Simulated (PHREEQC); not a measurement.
Part of a PHREEQC output (ion-association model, wateq4f.dat) (species under 1e-09 mol/kgw left out):

```
Initial solution 1.

-----------------------------Solution composition------------------------------

	Elements           Molality       Moles

	Cl                9.280e-02   9.280e-02
	Fe(2)             1.600e-03   1.600e-03
	K                 6.200e-02   6.200e-02
	N(-3)             2.800e-02   2.800e-02
	Pb                1.400e-03   1.400e-03
	S(6)              1.600e-03   1.600e-03

----------------------------Description of solution----------------------------

                                       pH  =   4.861      Charge balance
                                       pe  =   4.000
                        Activity of water  =   0.997
                 Ionic strength (mol/kgw)  =   9.697e-02
                       Mass of water (kg)  =   1.000e+00
                 Total alkalinity (eq/kg)  =   1.542e-13
                       Temperature (°C)  =  76.00
                  Electrical balance (eq)  =   5.097e-12
 Percent error, 100*(Cat-|An|)/(Cat+|An|)  =   0.00
                               Iterations  =  11
                                  Total H  = 1.111244e+02
                                  Total O  = 5.551262e+01

----------------------------Distribution of species----------------------------

                                               Log       Log       Log    mole V
   Species          Molality    Activity  Molality  Activity     Gamma  cm³/mol

   H+              1.695e-05   1.376e-05    -4.771    -4.861    -0.091      0.00
   OH-             1.991e-08   1.480e-08    -7.701    -7.830    -0.129     (0)
   H2O             5.551e+01   9.968e-01     1.744    -0.001     0.000     18.49
Cl            9.280e-02
   Cl-             9.160e-02   6.832e-02    -1.038    -1.165    -0.127     (0)
   PbCl+           1.044e-03   7.960e-04    -2.981    -3.099    -0.118     (0)
   FeCl+           6.632e-05   5.083e-05    -4.178    -4.294    -0.116     (0)
   PbCl2           3.736e-05   3.821e-05    -4.428    -4.418     0.010     (0)
   PbCl3-          3.559e-06   2.713e-06    -5.449    -5.567    -0.118     (0)
   PbCl4-2         3.674e-07   1.240e-07    -6.435    -6.906    -0.472     (0)
Fe(2)         1.600e-03
   Fe+2            1.458e-03   5.390e-04    -2.836    -3.268    -0.432     (0)
   FeSO4           7.481e-05   7.650e-05    -4.126    -4.116     0.010     (0)
   FeCl+           6.632e-05   5.083e-05    -4.178    -4.294    -0.116     (0)
   FeOH+           4.172e-07   3.198e-07    -6.380    -6.495    -0.116     (0)
   FeHSO4+         1.497e-08   1.141e-08    -7.825    -7.943    -0.118     (0)
K             6.200e-02
   K+              6.168e-02   4.600e-02    -1.210    -1.337    -0.127     (0)
   KSO4-           3.222e-04   2.487e-04    -3.492    -3.604    -0.112     (0)
N(-3)         2.800e-02
   NH4+            2.785e-02   2.123e-02    -1.555    -1.673    -0.118     (0)
   NH4SO4-         1.284e-04   9.844e-05    -3.891    -4.007    -0.116     (0)
   NH3             1.866e-05   1.866e-05    -4.729    -4.729     0.000     (0)
Pb            1.400e-03
   PbCl+           1.044e-03   7.960e-04    -2.981    -3.099    -0.118     (0)
   Pb+2            2.945e-04   9.941e-05    -3.531    -4.003    -0.472     (0)
   PbCl2           3.736e-05   3.821e-05    -4.428    -4.418     0.010     (0)
   PbSO4           1.968e-05   2.012e-05    -4.706    -4.696     0.010     (0)
   PbCl3-          3.559e-06   2.713e-06    -5.449    -5.567    -0.118     (0)
   PbCl4-2         3.674e-07   1.240e-07    -6.435    -6.906    -0.472     (0)
   PbOH+           1.842e-07   1.404e-07    -6.735    -6.853    -0.118     (0)
   Pb(SO4)2-2      1.126e-07   3.801e-08    -6.949    -7.420    -0.472     (0)
   Pb2OH+3         3.597e-09   3.125e-10    -8.444    -9.505    -1.061     (0)
S(6)          1.600e-03
   SO4-2           1.052e-03   3.599e-04    -2.978    -3.444    -0.466     (0)
   KSO4-           3.222e-04   2.487e-04    -3.492    -3.604    -0.112     (0)
   NH4SO4-         1.284e-04   9.844e-05    -3.891    -4.007    -0.116     (0)
   FeSO4           7.481e-05   7.650e-05    -4.126    -4.116     0.010     (0)
   PbSO4           1.968e-05   2.012e-05    -4.706    -4.696     0.010     (0)
   HSO4-           2.320e-06   1.761e-06    -5.635    -5.754    -0.120     (0)
   Pb(SO4)2-2      1.126e-07   3.801e-08    -6.949    -7.420    -0.472     (0)
   FeHSO4+         1.497e-08   1.141e-08    -7.825    -7.943    -0.118     (0)

------------------------------Saturation indices-------------------------------

  Phase               SI** log IAP   log K(349 K,   1 atm)

  Anglesite         0.11     -7.45   -7.56  PbSO4
  Cotunnite        -2.16     -6.33   -4.17  PbCl2
  H2(g)           -17.72    -21.06   -3.34  H2
  H2O(g)           -0.38     -0.00    0.38  H2O
  Larnakite        -0.76     -1.73   -0.97  PbO:PbSO4
  Litharge         -5.25      5.72   10.97  PbO
  Massicot         -5.39      5.72   11.11  PbO
  Melanterite      -4.96     -6.72   -1.77  FeSO4:7H2O
  Minium          -27.81     34.88   62.69  Pb3O4
  NH3(g)           -5.62     -4.73    0.90  NH3
  O2(g)           -33.11    -36.21   -3.10  O2
  Pb(OH)2          -0.93      5.72    6.65  Pb(OH)2
  Pb2O(OH)2       -14.76     11.44   26.20  PbO:Pb(OH)2
  Pb2O3           -31.88     29.16   61.04  Pb2O3
  Pb3O2SO4         -4.19      3.99    8.18  PbSO4:2PbO
  Pb4(OH)6SO4     -11.39      9.71   21.10  Pb4(OH)6SO4
  Pb4O3SO4         -8.64      9.71   18.35  PbSO4:3PbO
  PbMetal         -16.32    -12.00    4.31  Pb
  PbO:0.3H2O       -7.26      5.72   12.98  PbO:0.33H2O
  Plattnerite     -18.29     23.44   41.73  PbO2

**For a gas, SI = log10(fugacity). Fugacity = pressure * phi / 1 atm.
  For ideal gases, phi = 1.
```

What share of the Pb does its main species hold, and what mean charge does dissolved Pb carry?

PbCl+ holds 75 % of the Pb; over all its species the charge per Pb is 1.16.

Precipitation was switched off in this run. Examples of supersaturated solids here: Anglesite. Others may be too. At this temperature some constants are extrapolated from 25 °C, and those without enthalpy data are left unchanged. Rows of some solids may be left out of the saturation table. The pe isn't typed and stays at its default of 4, so the indices of metals, sulfur and redox gases mean little. Solids whose constants lack an enthalpy keep their 25 °C log K in the table.
